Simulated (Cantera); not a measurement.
An isothermal, constant-pressure homogeneous reactor starts with C₂H₄ : O₂ : N₂ = 0.026 : 0.0039 : 1 (molar parts), equivalence ratio 20, at 1550 K and 1.00 bar.

Model: GRI-Mech 3.0 (53 species, 325 reactions), integrated in Cantera. GRI-Mech 3.0 was tuned for natural gas; its chemistry of ethylene as a main component is partial and can be far from experiment. GRI-Mech 3.0 stops at C3 and has no aromatics, soot or wall deposition, so with more carbon than oxygen in the feed, carbon stays in small species such as C2H2 where larger ones or solid carbon would form.

One state of this run: x C₂H₄ = 8.73e-5; x O₂ = 7.34e-6; x O = 5.28e-11; x H₂O₂ = 4.81e-12; x NO = 1.49e-7; x H₂ = 0.0230. x: mole fraction; the columns are a selection and need not sum to one.

Q: Which value of t (s) does it belong to?
(A) 0.342
(B) 0.000292
(C) 0.0585
(D) 0.000121

A: C, 0.0585
